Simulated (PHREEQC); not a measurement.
2.3 g of hydrous ferric oxide (600 m²/g; 0.2 weak and 0.005 strong sites per Fe, Dzombak-Morel constants, diffuse double layer) in 1 kg of water with 0.01 mol/kgw of an inert sodium salt and 7.1e-05 mol NaAsO2 and 2.6e-05 mol NaH2PO4, at 25 °C; the pH is set by adding NaOH or the inert anion's acid. No oxygen is let in. The system is closed to CO2. No solid was allowed to form.

All values are PHREEQC results (ion-association model, wateq4f.dat), not measurements.

| pH | As sorbed (%) | P sorbed (%) | surface charge σ (C/m²) | surface potential ψ (mV) |
|---|---|---|---|---|
| 3 | 99.3 | 100.0 | 0.324 | 198 |
| 3.5 | 99.7 | 100.0 | (withheld) | 193 |
| 4 | 99.8 | 100.0 | 0.220 | 182 |
| 4.5 | 99.9 | 100.0 | 0.163 | 168 |
| 5 | 99.9 | 100.0 | 0.115 | 151 |
| 5.5 | 99.9 | 100.0 | 0.077 | (withheld) |
| 6 | 99.9 | 100.0 | 0.049 | 109 |
| 6.5 | 99.9 | 100.0 | 0.030 | (withheld) |
| 7 | 99.9 | 100.0 | 0.017 | 60 |
| 7.5 | 99.9 | 100.0 | 0.008 | 33 |
| 8 | 99.9 | 99.9 | 0.001 | 5 |
| 8.5 | 99.9 | 99.3 | (withheld) | -22 |
| 9 | 99.8 | 94.4 | (withheld) | -50 |
| 9.5 | 99.7 | 68.2 | -0.024 | -76 |
| 10 | (withheld) | 23.3 | -0.041 | -100 |
| 10.5 | 97.3 | (withheld) | -0.065 | -122 |
| 11 | 91.5 | 0.8 | -0.101 | -142 |

Fill in the missing entries.


- 3.5, surface charge σ (C/m²): 0.278
- 5.5, surface potential ψ (mV): 131
- 6.5, surface potential ψ (mV): 85
- 8.5, surface charge σ (C/m²): -0.005
- 9, surface charge σ (C/m²): -0.013
- 10, As sorbed (%): 99.1
- 10.5, P sorbed (%): 4.6

Species that the database lacks are ignored. H3PO4, which wateq4f.dat lacks, is added to it with the constant of phreeqc.dat. The oxide is taken as insoluble; below pH 4 it would dissolve.
